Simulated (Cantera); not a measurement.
Cantera run:

```python
import numpy as np
import cantera as ct

gas_names = """
    C CF CF2 CF3 CF4 CH CHF3 CH2 CH2F2 CH3 CH3F CH4 C2 C2F2 C2F4 C2H C2HF C2H2,acetylene C2H2,vinylidene
    C2H3,vinyl C2H4 C2H5 C2H6 C3 C3H3,propargyl C3H4,allene C3H4,propyne C3H4,cyclo- C3H5,allyl
    C3H6,propylene C3H6,cyclo- C3H7,n-propyl C3H7,i-propyl C3H8 C4 C4H2 C4H4,1,3-cyclo- C4H6,butadiene
    C4H6,2-butyne C4H6,cyclo- C4H8,1-butene C4H8,cis2-buten C4H8,tr2-butene C4H8,isobutene C4H8,cyclo-
    C4H9,n-butyl C4H9,i-butyl C4H9,s-butyl C4H9,t-butyl C4H10,isobutane C4H10,n-butane C5 C5H6,1,3cyclo-
    C5H8,cyclo- C5H10,1-pentene C5H10,cyclo- C5H11,pentyl C5H11,t-pentyl C5H12,n-pentane C5H12,i-pentane
    CH3C(CH3)2CH3 C6H2 C6H5,phenyl C6H6 C6H10,cyclo- C6H12,1-hexene C6H12,cyclo- C6H13,n-hexyl
    C7H7,benzyl C7H8 C7H14,1-heptene C7H15,n-heptyl C7H16,n-heptane C8H8,styrene C8H10,ethylbenz
    C8H16,1-octene C8H17,n-octyl C8H18,isooctane C8H18,n-octane C9H19,n-nonyl C10H8,naphthale
    C10H21,n-decyl C12H9,o-bipheny C12H10,bipheny F F2 H HF H2 H2F2 H3F3 H4F4 H5F5 H6F6 H7F7
""".split()
cond_names = """
    C(gr) C6H6(L) C7H8(L) C8H18(L),n-octa
""".split()


def load(file, names, dense=False):
    # The tables refer to 1 bar. Condensed volumes are neglected.
    table = {s.name: s for s in ct.Species.list_from_file(file)}
    out = []
    for n in names:
        d = dict(table[n].input_data)
        d["thermo"] = dict(d["thermo"], **{"reference-pressure": 1e5})
        if dense:
            d["equation-of-state"] = {"model": "constant-volume", "density": "1e6 g/cm^3"}
        out.append(ct.Species.from_dict(d))
    return out


gas = ct.Solution(thermo="ideal-gas", species=load("nasa_gas.yaml", gas_names))
cond = {s.name: ct.Solution(thermo="fixed-stoichiometry", species=[s], name=s.name)
        for s in load("nasa_condensed.yaml", cond_names, dense=True)}
atoms = {
    'CHF3': {'C': 1, 'H': 1, 'F': 3},
    'F2': {'F': 2},
}
top_T = {'C(gr)': 4500}  # K; cautious upper limits of use, not melting points


def equilibrate(T, P, feed):
    n = {}
    for name, mol in feed.items():
        for a, k in atoms[name].items():
            n[a] = n.get(a, 0.0) + k * mol
    gas.TPX = T, P, n
    mass = sum(n.values()) * gas.mean_molecular_weight
    gas.equilibrate("TP")
    valid = [c for c in cond.values() if c.min_temp <= T <= top_T.get(c.name, c.max_temp)]
    mix = ct.Mixture([(gas, mass / gas.mean_molecular_weight)] + [(c, 0.0) for c in valid])
    mix.T, mix.P = T, P
    mix.equilibrate("TP", solver="vcs", rtol=1e-11, max_steps=5000)
    return mix


results = []
feed = {'CHF3': 1, 'F2': 0.08}  # mol
T = 675  # K
P = 2000  # Pa
mix = equilibrate(T, P, feed)
results.append((T, P, feed, dict(zip(mix.species_names, mix.species_moles))))
print(gas.report(threshold=1e-06))
for i in range(1, mix.n_phases):
    print(f"{mix.phase(i).name:16s} {mix.phase_moles(i):12.5e} mol")
```

Output:

```
       temperature   675 K
          pressure   2000 Pa
           density   0.015627 kg/m^3
  mean mol. weight   43.85 kg/kmol
   phase of matter   gas

                          1 kg             1 kmol
                     ---------------   ---------------
          enthalpy       -1.1099e+07       -4.8668e+08  J
   internal energy       -1.1227e+07        -4.923e+08  J
           entropy            6380.4        2.7978e+05  J/K
    Gibbs function       -1.5406e+07       -6.7554e+08  J
 heat capacity c_p            1156.6             50715  J/K
 heat capacity c_v            966.95             42401  J/K

                      mass frac. Y      mole frac. X     chem. pot. / RT
                     ---------------   ---------------   ---------------
               CF4           0.70374           0.35065           -204.91
                HF           0.29626           0.64935           -74.716
              H2F2        1.6774e-06        1.8383e-06           -149.43
     [  +92 minor]        5.8597e-08        3.6702e-08

C(gr)             4.60000e-01 mol
```

These are equilibrium values from Cantera (NASA tables, ideal gas, pure condensed phases), not measurements of a reactor. Condensed phases not in the tables: fluorocarbon polymer. Gases not in the tables: C2F6 and larger saturated fluorocarbons.
